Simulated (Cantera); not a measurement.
Cantera with NASA thermochemical tables; ideal gases at 1 bar, condensed phases pure. Values are per mole of reaction as written; species without (g) are pure solids or liquids, kept so even where they would boil at 1 bar. TiN: taken at fixed stoichiometry.

Problem. Between 300 and 2425 K, where is each reaction favourable under standard conditions?
- 8 TiN + 9 O2(g) = 4 N2O(g) + 2 Ti4O7

Solution. 
- 8 TiN + 9 O2(g) = 4 N2O(g) + 2 Ti4O7: ΔG° is -3538 kJ at 300 K and -2089 kJ at 2425 K; it stays negative (K > 1). ΔH° is -3155 kJ and ΔS° -440 J/K at 2425 K.
